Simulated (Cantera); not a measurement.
**Ignition delay**

Mixture: C2H4 : O2 : N2 = 1 : 3.37 : 12.8 (molar parts), equivalence ratio 0.89, at 120000 Pa, adiabatic and at constant pressure. Ignition delay is the time to a rise of 400 K.

Detailed kinetics in Cantera: GRI-Mech 3.0 (53 species, 325 reactions). GRI-Mech 3.0 was tuned for natural gas; its chemistry of ethylene as a main component is partial and can be far from experiment.

```json
[
 {"T0 (K)": "1050", "delay (ms)": "39.9"},
 {"T0 (K)": "1100", "delay (ms)": "6.96"},
 {"T0 (K)": "1150", "delay (ms)": "1.58"},
 {"T0 (K)": "1200", "delay (ms)": "0.419"},
 {"T0 (K)": "1250", "delay (ms)": "0.169"},
 {"T0 (K)": "1300", "delay (ms)": "0.0962"},
 {"T0 (K)": "1350", "delay (ms)": "0.0644"}
]
```

- apparent activation energy between 1250 and 1350 K = 140 kJ/mol
